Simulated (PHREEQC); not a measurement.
Consider water at 20 °C with 0.021 mol/kgw MgCl2, 0.0046 mol/kgw Na2CO3 and 0.017 mol/kgw NaCl. Closed to the air; pH follows from the charge balance.

The numbers come from PHREEQC with the Pitzer model, pitzer.dat.

The ionic strength comes out as 0.0822 mol/kgw. What activity coefficients do Mg+2, MgOH+, CO3-2, Na+, OH- get?

Mg+2 0.41, MgOH+ 0.87, CO3-2 0.31, Na+ 0.80, OH- 0.74. Single-ion values are on the MacInnes scale.

Precipitation was switched off in this run. Saturation is exceeded, for instance for Brucite, Magnesite (slow to form); the values hold only as long as no solid forms.
